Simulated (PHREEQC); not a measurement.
PHREEQC input (ion-association model, phreeqc.dat):

```
SOLUTION 1
  temp 25
  units mol/kgw
  pH 7 charge
  P 0.029
  S(6) 0.089
  Na 0.178
  Cl 0.014
  K 0.014
  C(4) 1 CO2(g) -3.4
END
```

Output:

```
Initial solution 1.

-----------------------------Solution composition------------------------------

	Elements           Molality       Moles

	C(4)              1.280e-05   1.280e-05  Equilibrium with CO2(g)
	Cl                1.400e-02   1.400e-02
	K                 1.400e-02   1.400e-02
	Na                1.780e-01   1.780e-01
	P                 2.900e-02   2.900e-02
	S(6)              8.900e-02   8.900e-02

----------------------------Description of solution----------------------------

                                       pH  =   2.268      Charge balance
                                       pe  =   4.000
    Specific Conductance (µS/cm,  25°C)  = 16864
                        Density (g/cm³)  =   1.01035
                               Volume (L)  =   1.00611
                        Activity of water  =   0.995
                 Ionic strength (mol/kgw)  =   2.454e-01
                       Mass of water (kg)  =   1.000e+00
                 Total alkalinity (eq/kg)  =  -2.900e-02
                       Total CO2 (mol/kg)  =   1.280e-05
                       Temperature (°C)  =  25.00
                  Electrical balance (eq)  =  -1.406e-14
 Percent error, 100*(Cat-|An|)/(Cat+|An|)  =  -0.00
                               Iterations  =  18
                                  Total H  = 1.110994e+02
                                  Total O  = 5.597824e+01

----------------------------Distribution of species----------------------------

                                               Log       Log       Log    mole V
   Species          Molality    Activity  Molality  Activity     Gamma  cm³/mol

   H+              6.824e-03   5.390e-03    -2.166    -2.268    -0.103      0.00
   OH-             2.706e-12   1.868e-12   -11.568   -11.729    -0.161     -3.40
   H2O             5.551e+01   9.946e-01     1.744    -0.002     0.000     18.07
C(4)          1.280e-05
   CO2             1.280e-05   1.355e-05    -4.893    -4.868     0.025     34.43
   HCO3-           1.516e-09   1.112e-09    -8.819    -8.954    -0.134     25.68
   NaHCO3          7.162e-11   7.578e-11   -10.145   -10.120     0.025      1.80
   (CO2)2          3.183e-12   3.368e-12   -11.497   -11.473     0.025     68.87
   CO3-2           3.339e-17   9.676e-18   -16.476   -17.014    -0.538     -3.41
   NaCO3-          2.955e-17   2.183e-17   -16.529   -16.661    -0.131      0.56
Cl            1.400e-02
   Cl-             1.400e-02   9.806e-03    -1.854    -2.009    -0.155     18.50
H(0)          3.887e-16
   H2              1.943e-16   2.056e-16   -15.711   -15.687     0.025     28.61
K             1.400e-02
   K+              1.259e-02   8.767e-03    -1.900    -2.057    -0.157      9.38
   KSO4-           1.407e-03   1.032e-03    -2.852    -2.986    -0.134     34.54
   KHPO4-          3.684e-09   2.703e-09    -8.434    -8.568    -0.134     38.83
Na            1.780e-01
   Na+             1.641e-01   1.212e-01    -0.785    -0.917    -0.132     -0.87
   NaSO4-          1.387e-02   1.018e-02    -1.858    -1.992    -0.134     18.02
   NaHPO4-         5.092e-08   3.736e-08    -7.293    -7.428    -0.134     51.07
   NaHCO3          7.162e-11   7.578e-11   -10.145   -10.120     0.025      1.80
   NaCO3-          2.955e-17   2.183e-17   -16.529   -16.661    -0.131      0.56
   NaOH            2.139e-23   2.264e-23   -22.670   -22.645     0.025     (0)
O(0)          0.000e+00
   O2              0.000e+00   0.000e+00   -61.035   -61.011     0.025     30.40
P             2.900e-02
   H2PO4-          1.871e-02   1.373e-02    -1.728    -1.862    -0.134     33.92
   H3PO4           1.029e-02   1.089e-02    -1.987    -1.963     0.025     47.41
   HPO4-2          5.704e-07   1.581e-07    -6.244    -6.801    -0.557      8.46
   NaHPO4-         5.092e-08   3.736e-08    -7.293    -7.428    -0.134     51.07
   KHPO4-          3.684e-09   2.703e-09    -8.434    -8.568    -0.134     38.83
   PO4-3           3.153e-16   1.323e-17   -15.501   -16.879    -1.377    -19.54
S(6)          8.900e-02
   SO4-2           6.184e-02   1.676e-02    -1.209    -1.776    -0.567     16.26
   NaSO4-          1.387e-02   1.018e-02    -1.858    -1.992    -0.134     18.02
   HSO4-           1.188e-02   8.781e-03    -1.925    -2.056    -0.131     40.69
   KSO4-           1.407e-03   1.032e-03    -2.852    -2.986    -0.134     34.54

------------------------------Saturation indices-------------------------------

  Phase               SI** log IAP   log K(298 K,   1 atm)

  CO2(g)           -3.40     -4.87   -1.47  CO2	 Pressure   0.0 atm, phi 1.000
  H2(g)           -12.59    -15.69   -3.10  H2
  H2O(g)           -1.51     -0.00    1.50  H2O
  Halite           -4.50     -2.93    1.57  NaCl
  O2(g)           -58.12    -61.01   -2.89  O2
  Sylvite          -4.97     -4.07    0.90  KCl

**For a gas, SI = log10(fugacity). Fugacity = pressure * phi / 1 atm.
  For ideal gases, phi = 1.
```

This is a speciation only: nothing precipitates in the calculation. Complexes and solids missing from the database can't appear. Rows of some solids may be left out of the saturation table. The pe isn't typed and stays at its default of 4, so the indices of metals, sulfur and redox gases mean little.
